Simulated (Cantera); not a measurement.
Charge: 1 mol Si, 2.4 mol HBr, 0.39 mol N₂, at 1450 K and 1.00 bar.

Method: chemical equilibrium by Gibbs-energy minimisation in Cantera with the NASA 1993 tables (ideal gas, pure condensed phases). Candidate condensed phases: Br₂, Si, Si₃N₄; 28 gas species. N₂ is the only nitrogen source here; it is nearly inert below about 1500 K, so the nitride shown seldom forms there in practice. The tables' values for SiBr₃ are old estimates; treat these amounts as uncertain. Rates play no part.

Base state: HBr 0.416, H₂ 0.372, SiBr₄ 0.157, SiBr₂ 0.0289, SiBr₃ 0.0142, SiHBr₃ 0.00753, N₂ 0.00389, Br 0.000788 (mole fractions); condensed: Si₃N₄(s).

### Question
What changes in the equilibrium state with this change: HBr from 2.4 to 13 mol?

### Answer
| species | before | after |
|---|---|---|
| HBr | 0.416 | 0.728 |
| H₂ | 0.372 | 0.158 |
| SiBr₄ | 0.157 | 0.0751 |
| SiBr₂ | 0.0289 | 0.00191 |
| N₂ | 0.00389 | 0.0313 |
| SiBr₃ | 0.0142 | 0.00252 |
| SiH₂Br₂ | 0.000173 | 4.86e-6 |
| SiHBr₃ | 0.00753 | 0.000872 |
| Br₂ | 1.20e-5 | 8.70e-5 |
| Br | 0.000788 | 0.00212 |
| Si₃N₄(s), mol | 0.191 | 0 |

### Question
What changes in the equilibrium state with this change: pressure from 1.00 bar to 0.000230 bar?

### Answer
```json
[
 {"species": "H₂", "before": "0.372", "after": "0.324"},
 {"species": "SiBr₂", "before": "0.0289", "after": "0.307"},
 {"species": "HBr", "before": "0.416", "after": "0.232"},
 {"species": "SiBr₄", "before": "0.157", "after": "0.000136"},
 {"species": "Br", "before": "0.000788", "after": "0.0310"},
 {"species": "N₂", "before": "0.00389", "after": "0.104"},
 {"species": "SiBr₃", "before": "0.0142", "after": "0.00136"},
 {"species": "Si", "before": "<1e-9", "after": "1.07e-5"},
 {"species": "SiBr", "before": "2.75e-7", "after": "0.000322"},
 {"species": "SiHBr₃", "before": "0.00753", "after": "1.02e-5"},
 {"species": "SiH₂Br₂", "before": "0.000173", "after": "3.68e-7"},
 {"species": "H", "before": "5.77e-6", "after": "0.000355"},
 {"species": "Si₃N₄(s), mol", "before": "0.191", "after": "0.0532"}
]
```
The tables' values for SiBr₃, SiBr are old estimates; treat these amounts as uncertain.
